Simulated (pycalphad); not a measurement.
Source of the numbers: pycalphad with the COST 507 light-alloy database (1999); pressure 1 atm. No gas phase is included, though pure Mg would boil below 1650 K. The data set is of 1999 and partly superseded. The system is extrapolated from its subsystems; higher-order compounds may be missing. Kinetics are ignored, which matters at the lower temperatures.

## Mg-0.6243Cu-0.7242Si-0.3092Al (wt.%): equilibrium cooling sequence

```csv
T (K),phases above,phases below
914.3,liquid,hcp + liquid
905.7,hcp + liquid,hcp + liquid + MG2SI
775.0,hcp + liquid + MG2SI,hcp + LAVES_C15 + liquid + MG2SI
768.8,hcp + LAVES_C15 + liquid + MG2SI,hcp + LAVES_C15 + MG2SI
538.4,hcp + LAVES_C15 + MG2SI,hcp + LAVES_C15 + LAVES_C36 + MG2SI
514.5,hcp + LAVES_C15 + LAVES_C36 + MG2SI,hcp + LAVES_C36 + MG2SI
```

Changes were sought between steps of 40 K, so a narrower field can be missed.

Database names, with the compositions (at.%) that they take in these runs: MG2SI: Mg 67 Si 33; LAVES_C15: Cu 41-45 Mg 33 Al 21-26; LAVES_C36: Cu 33-36 Al 31-34 Mg 33.
